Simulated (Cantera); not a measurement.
Feed: 1 mol CCl4, 0.14 mol CH4, held at 2800 K and 0.240 bar.

These are equilibrium values from Cantera (NASA tables, ideal gas, pure condensed phases), not measurements of a reactor. Candidate condensed phases: C, C6H6, C7H8, C8H18; 91 gas species. The tables' values for CCl are old estimates; treat these amounts as uncertain. Rates play no part.

Base state: Cl 0.856, HCl 0.136, Cl2 0.00401, H 0.00306, H2 0.000337, C3 0.000132, C2Cl2 9.73e-5, C2HCl 8.03e-5 (mole fractions); condensed: C(graphite).

Question: What changes in the equilibrium state with this change: pressure from 0.240 bar to 0.0290 bar?

Answer: 
```tsv
species	before	after
Cl	0.856	0.863
HCl	0.136	0.112
H	0.00306	0.0207
C3	0.000132	0.00109
C	2.75e-5	0.000227
C5	1.26e-6	1.04e-5
C(graphite), mol	1.14	1.12
```
